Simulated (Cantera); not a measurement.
Charge: 1 mol SiC, 2.9 mol CO2, 9.9 mol N2, equilibrated at 1702 °C and 750 Torr.

Method: chemical equilibrium by Gibbs-energy minimisation in Cantera with the NASA 1993 tables (ideal gas, pure condensed phases). Candidate condensed phases: C, Si, SiC, SiO2, Si2N2O, Si3N4; 34 gas species. The tables hold silica as quartz up to 1696 K and as liquid above; real silica turns to tridymite and cristobalite and melts near 1996 K. Rates play no part.

Base state: N2 0.712, CO 0.280, SiO 0.00759, CO2 0.000398 (mole fractions); condensed: SiO2(condensed).

What changes in the equilibrium state with this change: temperature from 1702 °C to 877 °C?


```csv
species,before,after
N2,0.712,0.725
CO,0.280,0.272
CO2,0.000398,0.00293
SiO,0.00759,<1e-9
"SiO2(condensed), mol",0.894,0
"C(graphite), mol",0,0.140
"SiO2(β-quartz), mol",0,1.00
```

What changes in the equilibrium state with this change: temperature from 1702 °C to 1200 °C?


```
species                 before    after
--------------------  --------  -------
N2                       0.712    0.717
CO                       0.280    0.283
CO2                   0.000398  7.44e-5
SiO                    0.00759  1.19e-6
SiO2(condensed), mol     0.894        0
SiO2(β-quartz), mol          0    0.933
Si2N2O(s), mol               0   0.0337
```
N2 is the only nitrogen source here; it is nearly inert below about 1500 K, so the nitride shown seldom forms there in practice. Mutual solubility and eutectic melting of coexisting phases are not modelled.
